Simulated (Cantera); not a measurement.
A closed system holds: 1 mol C, 0.14 mol NH₃, 4.6 mol H₂, equilibrated at 1.33 mbar.

Method: chemical equilibrium by Gibbs-energy minimisation in Cantera with the NASA 1993 tables (ideal gas, pure condensed phases). Candidate condensed phases: C, C₆H₆, C₇H₈, C₈H₁₈; 92 gas species. Rates play no part. All values below are at 2398 K.

Base state: H₂ 0.637, H 0.344, N₂ 0.00949, C₂H₂ (acetylene) 0.00440, HCN 0.00422, HNC 0.000437, C₂H 0.000136, CN 0.000114 (mole fractions); condensed: C(graphite).

**Question.** What changes in the equilibrium state with this change: C replaced by C₂H₅OH?

**Answer.** 
```csv
species,before,after
H₂,0.637,0.568
H,0.344,0.325
CO,0,0.0943
N₂,0.00949,0.00497
HCN,0.00422,0.00288
"C(graphite), mol",0.917,0.876
```
Further candidate phases: H₂O.

**Question.** What changes in the equilibrium state with this change: C replaced by CO?

**Answer.** 
| species | before | after |
|---|---|---|
| H₂ | 0.637 | 0.532 |
| H | 0.344 | 0.315 |
| CO | 0 | 0.143 |
| N₂ | 0.00949 | 0.0100 |
| C₂H₂ (acetylene) | 0.00440 | 3.13e-9 |
| C₂H | 0.000136 | <1e-9 |
| C₃ | 7.11e-5 | <1e-9 |
| C(graphite), mol | 0.917 | 0 |
Further candidate phases: H₂O.
